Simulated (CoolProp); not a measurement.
The fluid at 293.15 K and 3.7 MPa is throttled through a valve to 2.53 MPa with no heat exchange. The same conditions are run with several fluids, on thermodynamics alone (safety and materials aside).

The numbers come from the reference Helmholtz-energy equation of state of each fluid (CH2F2 (R32): Tillner-Roth 1997; n-decane: Lemmon 2006; R1123: Akasaka 2020; the fluoroketone C6F12O (FK-5-1-12): McLinden 2015; decamethylcyclopentasiloxane (D5): Thol 2019) in CoolProp.

| fluid | temperature change (K) | final density (kg/m³) |
|---|---|---|
| CH2F2 (R32) | -0.1 | 988 |
| n-decane | +0.5 | 732 |
| R1123 | -0.4 | 1040 |
| the fluoroketone C6F12O (FK-5-1-12) | +0.3 | 1630 |
| decamethylcyclopentasiloxane (D5) | +0.5 | 962 |
